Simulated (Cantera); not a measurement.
A Cantera script and what it prints.

```python
import numpy as np
import cantera as ct

gas_names = """
    C CCL CCL2 CCL3 CCL4 CH CHCL CHCL3 CH2 CH2CL2 CH3 CH3CL CH4 C2 C2CL2 C2CL4 C2CL6 C2H C2HCL
    C2H2,acetylene C2H2,vinylidene C2H3,vinyl C2H4 C2H5 C2H6 C3 C3H3,propargyl C3H4,allene C3H4,propyne
    C3H4,cyclo- C3H5,allyl C3H6,propylene C3H6,cyclo- C3H7,n-propyl C3H7,i-propyl C3H8 C4 C4H2
    C4H4,1,3-cyclo- C4H6,butadiene C4H6,2-butyne C4H6,cyclo- C4H8,1-butene C4H8,cis2-buten
    C4H8,tr2-butene C4H8,isobutene C4H8,cyclo- C4H9,n-butyl C4H9,i-butyl C4H9,s-butyl C4H9,t-butyl
    C4H10,isobutane C4H10,n-butane C5 C5H6,1,3cyclo- C5H8,cyclo- C5H10,1-pentene C5H10,cyclo-
    C5H11,pentyl C5H11,t-pentyl C5H12,n-pentane C5H12,i-pentane CH3C(CH3)2CH3 C6H2 C6H5,phenyl C6H6
    C6H10,cyclo- C6H12,1-hexene C6H12,cyclo- C6H13,n-hexyl C7H7,benzyl C7H8 C7H14,1-heptene
    C7H15,n-heptyl C7H16,n-heptane C8H8,styrene C8H10,ethylbenz C8H16,1-octene C8H17,n-octyl
    C8H18,isooctane C8H18,n-octane C9H19,n-nonyl C10H8,naphthale C10H21,n-decyl C12H9,o-bipheny
    C12H10,bipheny CL CL2 H HCL H2 Si SiC SiC2 SiC4H12 SiCL SiCL2 SiCL3 SiCL4 SiH SiHCL3 SiH2 SiH2CL2
    SiH3 SiH3CL SiH4 Si2 Si2C Si3
""".split()
cond_names = """
    C(gr) C6H6(L) C7H8(L) C8H18(L),n-octa Si(cr) Si(L) SiC(b)
""".split()


def load(file, names, dense=False):
    # The tables refer to 1 bar. Condensed volumes are neglected.
    table = {s.name: s for s in ct.Species.list_from_file(file)}
    out = []
    for n in names:
        d = dict(table[n].input_data)
        d["thermo"] = dict(d["thermo"], **{"reference-pressure": 1e5})
        if dense:
            d["equation-of-state"] = {"model": "constant-volume", "density": "1e6 g/cm^3"}
        out.append(ct.Species.from_dict(d))
    return out


gas = ct.Solution(thermo="ideal-gas", species=load("nasa_gas.yaml", gas_names))
cond = {s.name: ct.Solution(thermo="fixed-stoichiometry", species=[s], name=s.name)
        for s in load("nasa_condensed.yaml", cond_names, dense=True)}
atoms = {
    'SiHCl3': {'Si': 1, 'H': 1, 'CL': 3},
    'C3H8': {'C': 3, 'H': 8},
    'H2': {'H': 2},
}
top_T = {'C(gr)': 4500, 'SiC(b)': 3050}  # K; cautious upper limits of use, not melting points


def equilibrate(T, P, feed):
    n = {}
    for name, mol in feed.items():
        for a, k in atoms[name].items():
            n[a] = n.get(a, 0.0) + k * mol
    gas.TPX = T, P, n
    mass = sum(n.values()) * gas.mean_molecular_weight
    gas.equilibrate("TP")
    valid = [c for c in cond.values() if c.min_temp <= T <= top_T.get(c.name, c.max_temp)]
    mix = ct.Mixture([(gas, mass / gas.mean_molecular_weight)] + [(c, 0.0) for c in valid])
    mix.T, mix.P = T, P
    mix.equilibrate("TP", solver="vcs", rtol=1e-11, max_steps=5000)
    return mix


results = []
feed = {'SiHCl3': 1, 'C3H8': 0.0068, 'H2': 28}  # mol
P = 17000  # Pa
for T in [1323, 1373, 1423, 1473, 1523, 1573, 1623]:
    mix = equilibrate(T, P, feed)
    results.append((T, P, feed, dict(zip(mix.species_names, mix.species_moles))))

top = {s: max(r[3][s] / sum(r[3][g] for g in gas_names) for r in results) for s in gas_names}
cols = sorted((s for s in top if top[s] > 1e-05), key=lambda s: -top[s])[:8]
seen = [c for c in cond_names if any(r[3].get(c, 0) > 1e-12 for r in results)]
print("log10 of partial pressures in bar; condensed amounts in mol")
print(f"{'T/K':>10s}" + "".join(f"{s[:9]:>10s}" for s in cols + seen))
for T, P, feed, n in results:
    ng = sum(n[g] for g in gas_names)
    print(f"{T:10.4g}" + "".join(f"{np.log10(max(n[s] / ng * P / 1e5, 1e-99)):10.3f}" for s in cols)
          + "".join(f"{n.get(c, 0):10.4g}" for c in seen))
```

Output:

```
log10 of partial pressures in bar; condensed amounts in mol
       T/K        H2       HCL     SiCL2     SiCL4    SiHCL3     SiCL3   SiH2CL2         H    Si(cr)    SiC(b)
      1323    -0.803    -2.012    -2.785    -3.348    -3.434    -3.436    -4.363    -6.201     0.476    0.0203
      1373    -0.805    -1.982    -2.701    -3.625    -3.646    -3.495    -4.497    -5.880    0.4858   0.02031
      1423    -0.806    -1.966    -2.647    -3.928    -3.878    -3.586    -4.645    -5.581    0.4882   0.02031
      1473    -0.806    -1.958    -2.612    -4.240    -4.116    -3.693    -4.797    -5.301    0.4861   0.02032
      1523    -0.807    -1.955    -2.588    -4.550    -4.352    -3.807    -4.947    -5.040    0.4817   0.02032
      1573    -0.807    -1.954    -2.572    -4.849    -4.579    -3.920    -5.092    -4.794    0.4761   0.02032
      1623    -0.807    -1.955    -2.559    -5.134    -4.796    -4.031    -5.231    -4.564      0.47   0.02033
```

Method: chemical equilibrium by Gibbs-energy minimisation in Cantera with the NASA 1993 tables (ideal gas, pure condensed phases). Mutual solubility and eutectic melting of coexisting phases are not modelled. The tables' values for SiCl3 are old estimates; treat these amounts as uncertain.
